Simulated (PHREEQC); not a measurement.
Predominance of Si at 40 °C: total Si 2e-06 mol/kgw, S(6) 0.00082, in an inert sodium salt; pH is set by adding NaOH or an inert acid, and the ionic strength runs from 0.013 to 0.77 mol/kgw over the map. No CO2 enters from the air. The second axis is log10 of total F in mol/kgw; Si is present as Si, under 0.21 atm of O2. The run lets Quartz precipitate or redissolve, and no other solid.  Each point names the form that holds most of the Si.

Equilibrium calculation in PHREEQC: ion-association model, wateq4f.dat.

```
log total F | pH from 1 to 13 in steps of 0.75
    -1 | 3  3  3  3  3  3  3  1  1  1  1  1  2  2  2  2  4
 -1.42 | 3  3  3  3  3  3  1  1  1  1  1  1  2  2  2  2  4
 -1.83 | 3  3  3  3  3  1  1  1  1  1  1  1  2  2  2  2  4
 -2.25 | 1  3  3  3  1  1  1  1  1  1  1  1  2  2  2  2  4
 -2.67 | 1  1  1  1  1  1  1  1  1  1  1  1  2  2  2  2  4
 -3.08 | 1  1  1  1  1  1  1  1  1  1  1  1  2  2  2  2  4
  -3.5 | 1  1  1  1  1  1  1  1  1  1  1  1  2  2  2  2  4
 -3.92 | 1  1  1  1  1  1  1  1  1  1  1  1  2  2  2  2  4
 -4.33 | 1  1  1  1  1  1  1  1  1  1  1  1  2  2  2  2  4
 -4.75 | 1  1  1  1  1  1  1  1  1  1  1  1  2  2  2  2  4
 -5.17 | 1  1  1  1  1  1  1  1  1  1  1  1  2  2  2  2  4
 -5.58 | 1  1  1  1  1  1  1  1  1  1  1  1  2  2  2  2  4
    -6 | 1  1  1  1  1  1  1  1  1  1  1  1  2  2  2  2  4
```

Key: 1 = H4SiO4 (aq), 2 = H3SiO4-, 3 = SiF6-2, 4 = H2SiO4-2.

Phases and species missing from the database can't appear, and slow reactions may keep a real system off this map. Away from 25 °C the constants follow the database's enthalpies or fits; those with neither stay at their 25 °C values. SiF6-2 is the database's only silicon fluoride.
